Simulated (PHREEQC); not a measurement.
**Copper plating or etch bath**

Solution (25 °C): 0.0085 mol/kgw Cu(BF4)2, 0.0011 mol/kgw H2SO4 and 0.0017 mol/kgw Na2SO4. Closed to the air; pH follows from the charge balance.

All values are PHREEQC results (ion-association model, wateq4f.dat), not measurements.

Task: Give the saturation index SI = log(IAP/K) of CuF2:2H2O (CuF2:2H2O), Cu(OH)2 (Cu(OH)2), Chalcanthite (CuSO4:5H2O), Tenorite (CuO), before anything precipitates. Which could form?

Result: CuF2:2H2O -3.52; Cu(OH)2 -5.72; Chalcanthite -2.78; Tenorite -4.70. All of them are undersaturated. (pH 2.65.)

Real BF4- forms and hydrolyses slowly; the run takes it at equilibrium.
